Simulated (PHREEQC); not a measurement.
Predominance of As at 25 °C: total As 6e-06 mol/kgw, in an inert sodium salt; pH is set by adding NaOH or an inert acid, and the ionic strength runs from 0.0010 to 0.14 mol/kgw over the map. No CO2 enters from the air. The second axis is pe, inside the stability field of water, with full redox equilibrium. Only these solids could form: Arsenolite, As_native.  Each point names the form that holds most of the As.

Model: ion-association model, wateq4f.dat, run in PHREEQC.

Which form predominates at each of these points? (1) pH 1, pe 3.5 (Eh 0.21 V); (2) pH 13, pe 6.5 (Eh 0.38 V); (3) pH 1, pe 15.5 (Eh 0.92 V); (4) pH 9, pe -1 (Eh -0.06 V); (5) pH 1, pe 17 (Eh 1.01 V); (6) pH 2, pe 2 (Eh 0.12 V).

(1) H3AsO3 (aq); (2) AsO4-3; (3) H3AsO4 (aq); (4) HAsO4-2; (5) H3AsO4 (aq); (6) H3AsO3 (aq).

Phases and species missing from the database can't appear, and slow reactions may keep a real system off this map.
